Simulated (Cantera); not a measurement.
Source: NASA polynomial tables (part measured, part estimated), evaluated in Cantera. Values are per mole of reaction as written; species without (g) are pure solids or liquids, kept so even where they would boil at 1 bar.

Between 1173 and 1573 K, where is each reaction favourable under standard conditions?
- 6 K2SO4 + 3 C ⇌ 12 K(g) + 8 O3(g) + 3 CS2(g)


- 6 K2SO4 + 3 C ⇌ 12 K(g) + 8 O3(g) + 3 CS2(g): ΔG° is 7284 kJ at 1173 K and 6127 kJ at 1573 K; it stays positive (K < 1). ΔH° is 10484 kJ and ΔS° 2770 J/K at 1573 K.
